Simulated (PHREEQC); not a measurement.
A made-up water analysis in mg/kgw, 25 °C, pH 5.98, pe 0:

| constituent | mg/kgw |
|---|---|
| Na | 18.7 |
| K | 8.76 |
| Ca | 26.6 |
| Mg | 15.3 |
| Cl | 40.8 |
| S(6) as SO4 | 92.8 |
| Alkalinity as HCO3 | 27.2 |
| N(-3) as NH4 | 0.00712 |
| Fe(2) | 0.266 |
| Li | 0.00484 |
| Ba | 0.432 |
| Si as SiO2 | 2.7 |

Valence states are taken as typed.

The numbers come from PHREEQC with the ion-association model, phreeqc.dat.

No solid was allowed to form.

Order these Mg species by the share of Mg that they hold, largest first: MgSO4, Mg+2, MgHCO3+.

Mg+2 (90 %), MgSO4 (9.7 %), MgHCO3+ (0.34 %)

Order these Fe species by the share of Fe that they hold, largest first: FeCl+, Fe+2, FeHCO3+, FeSO4.

Fe+2 (90 %), FeSO4 (7.4 %), FeHCO3+ (2.9 %), FeCl+ (0.11 %)

The pH is 5.98 and the ionic strength 0.00539 mol/kgw. The solution is supersaturated, for example in Barite, so a real one may precipitate; this is no full list.
